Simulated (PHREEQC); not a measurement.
A made-up water analysis in mmol/kgw, 55 °C, pH 6.48, pe 10.5:

```tsv
constituent	mmol/kgw
Na	0.158
K	0.0105
Ca	0.774
Mg	0.0177
Cl	0.214
S(6)	0.224
Alkalinity (meq/kgw)	1.02
Ba	0.02
```

Valence states are taken as typed.

Computed with PHREEQC (ion-association model, wateq4f.dat).

No solid was allowed to form.

Question: Estimate the charge-balance error.

Answer: charge-balance error 3.3 %.

Question: In which forms is Ca present?

Answer: Ca+2 96 %, CaSO4 3.0 %, CaHCO3+ 1.3 % of the Ca.

Saturation is exceeded, for instance for Barite; the values hold only as long as no solid forms. Away from 25 °C the constants follow the database's enthalpies or fits; those with neither stay at their 25 °C values.
